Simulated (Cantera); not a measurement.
What does this Cantera script print?

```python
import numpy as np
import cantera as ct

gas_names = """
    O3 O
""".split()
cond_names = """
    Ti3O5(a) Ti3O5(b) Ti3O5(L) Ti4O7(s) Ti4O7(L) TiCL4(L) TiO(a) TiO(b) TiO(L) TiCL3(s)
""".split()


# ... load() reads the species with a 1 bar reference pressure and builds the phases ...
species = {s.name: s for s in load("nasa_gas.yaml", gas_names) + load("nasa_condensed.yaml", cond_names)}
# Each term lists the table entries of one substance; the one whose range holds T is used.
reactions = {
    'O3(g) + 12 Ti3O5 = 9 Ti4O7':
        [(-1, ['O3']), (-12, ['Ti3O5(a)', 'Ti3O5(b)', 'Ti3O5(L)']), (9, ['Ti4O7(s)', 'Ti4O7(L)'])],
    '3 TiCl4 + TiO = O(g) + 4 TiCl3':
        [(-3, ['TiCL4(L)']), (-1, ['TiO(a)', 'TiO(b)', 'TiO(L)']), (1, ['O']), (4, ['TiCL3(s)'])],
}


def pick(names, T):
    return next(species[n] for n in names if species[n].thermo.min_temp <= T <= species[n].thermo.max_temp)


results = []
for label, terms in reactions.items():
    print(label)
    print("     T/K   dH/kJ  dS/(J/K)   dG/kJ   log10 K")
    for T in [350, 375, 400, 425, 450, 475, 500, 525, 550]:
        used = [(nu, pick(names, T)) for nu, names in terms]
        dH = sum(nu * s.thermo.h(T) for nu, s in used) / 1e6
        dS = sum(nu * s.thermo.s(T) for nu, s in used) / 1e3
        dG = dH - T * dS / 1e3
        logK = -dG * 1e6 / (ct.gas_constant * T * np.log(10))
        results.append((label, T, dH, dS, dG, logK, [s.name for _, s in used]))
        print(f"{T:8g} {dH:8.1f} {dS:8.1f} {dG:8.1f} {logK:8.2f}")
```

Result:

```
O3(g) + 12 Ti3O5 = 9 Ti4O7
     T/K   dH/kJ  dS/(J/K)   dG/kJ   log10 K
     350  -1274.8     -9.1  -1271.6   189.78
     375  -1276.5    -13.8  -1271.4   177.09
     400  -1278.5    -18.9  -1270.9   165.96
     425  -1280.5    -23.7  -1270.4   156.14
     450  -1282.4    -28.0  -1269.8   147.39
     475  -1440.5   -379.5  -1260.2   138.58
     500  -1438.9   -376.2  -1250.8   130.67
     525  -1436.8   -372.2  -1241.4   123.51
     550  -1434.4   -367.7  -1232.2   117.02
3 TiCl4 + TiO = O(g) + 4 TiCl3
     T/K   dH/kJ  dS/(J/K)   dG/kJ   log10 K
     350    314.0    -82.4    342.8   -51.16
     375    312.3    -87.0    345.0   -48.05
     400    310.7    -91.2    347.2   -45.34
     425    309.0    -95.3    349.5   -42.96
     450    307.4    -99.0    351.9   -40.85
     475    305.7   -102.6    354.5   -38.98
     500    304.1   -106.0    357.1   -37.30
     525    302.4   -109.2    359.8   -35.79
     550    300.8   -112.3    362.5   -34.43
```

Source: NASA polynomial tables (part measured, part estimated), evaluated in Cantera. TiO: taken at fixed stoichiometry. Condensed species are held in their standard states even where they would react or evaporate.
